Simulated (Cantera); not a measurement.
A freely propagating, adiabatic, planar premixed flame of 11.2 % CH₄, 18.7 % O₂, 70.1 % N₂, equivalence ratio 1.2, unburnt at 650 K and 0.540 bar; mixture-averaged transport, grid criteria slope 0.08 and curve 0.16, no radiation.

Detailed kinetics in Cantera: GRI-Mech 3.0 (53 species, 325 reactions). Burning velocities carry a grid error of a few per cent, more on coarse grids.

Task: Predict: laminar burning velocity; thermal thickness; peak x(H₂); peak x(H₂O₂); peak x(CH₂CO); peak x(CO).

Result: laminar burning velocity: 164 cm/s
thermal thickness: 0.545 mm
peak x(H₂): 0.0415
peak x(H₂O₂): 6.10e-6
peak x(CH₂CO): 0.000208
peak x(CO): 0.0706
